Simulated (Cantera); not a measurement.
# Reactions in the system C-Cl-Ti

Standard-state values (1 bar) from the NASA 1993 polynomials, evaluated with Cantera. Values are per mole of reaction as written; species without (g) are pure solids or liquids, kept so even where they would boil at 1 bar. TiC: taken at fixed stoichiometry.

4 TiC + 3 CCl4(g) → 4 TiCl3 + 7 C

| T (K) | ΔH° (kJ) | ΔS° (J/K) | ΔG° (kJ) | log10 K |
|---|---|---|---|---|
| 550 | -1852.6 | -401.3 | -1631.9 | 154.98 |
| 600 | -1850.9 | -398.3 | -1611.9 | 140.33 |
| 650 | -1849.1 | -395.4 | -1592.1 | 127.94 |
| 700 | -1847.1 | -392.5 | -1572.4 | 117.33 |
| 750 | -1845.0 | -389.6 | -1552.8 | 108.15 |
| 800 | -1842.7 | -386.6 | -1533.4 | 100.12 |
| 850 | -1840.2 | -383.6 | -1514.2 | 93.05 |
| 900 | -1837.6 | -380.6 | -1495.1 | 86.77 |
| 950 | -1834.8 | -377.5 | -1476.1 | 81.16 |

2 TiCl3 + TiC → C + 3 TiCl2

```
T (K)  ΔH° (kJ)  ΔS° (J/K)  ΔG° (kJ)  log10 K
-----  --------  ---------  --------  -------
550        79.8      -39.7     101.6    -9.65
600        79.8      -39.7     103.6    -9.02
650        79.8      -39.6     105.6    -8.48
700        80.0      -39.4     107.5    -8.02
750        80.2      -39.0     109.5    -7.63
800        80.5      -38.6     111.4    -7.28
850        81.0      -38.1     113.3    -6.97
900        81.5      -37.5     115.2    -6.69
950        82.1      -36.9     117.1    -6.44
```
